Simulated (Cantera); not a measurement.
An adiabatic, constant-volume homogeneous reactor starts with CH₄ : O₂ : N₂ = 1 : 1.33 : 9.2 (molar parts), equivalence ratio 1.5, at 1225 K and 1300000 Pa. Integrator tolerance rtol = 1e-08.

Detailed kinetics in Cantera: GRI-Mech 3.0 (53 species, 325 reactions). The pressure lies above the range GRI-Mech 3.0 was tuned for (to about 10 atm).

What does this change do: 0.047 parts C2H6 added?


```csv
quantity,before,after
time of steepest temperature rise,5.43 ms,1.94 ms
temperature at 2.00 s,2475 K,2419 K
equilibrium temperature,2475 K,2419 K
x(CH₄) at 2.00 s,1.81e-10 (gas-phase equilibrium 2.02e-10),6.15e-10 (gas-phase equilibrium 6.83e-10)
x(O₂) at 2.00 s,5.21e-6 (gas-phase equilibrium 5.21e-6),1.56e-6 (gas-phase equilibrium 1.56e-6)
x(C₂H₂) at 2.00 s,<1e-12 (gas-phase equilibrium <1e-12),<1e-12 (gas-phase equilibrium <1e-12)
x(CH₃) at 2.00 s,6.26e-11 (gas-phase equilibrium 6.98e-11),1.47e-10 (gas-phase equilibrium 1.63e-10)
x(H₂O₂) at 2.00 s,9.10e-9 (gas-phase equilibrium 9.10e-9),4.11e-9 (gas-phase equilibrium 4.11e-9)
x(CH₂O) at 2.00 s,3.32e-8 (gas-phase equilibrium 3.32e-8),4.95e-8 (gas-phase equilibrium 4.95e-8)
```
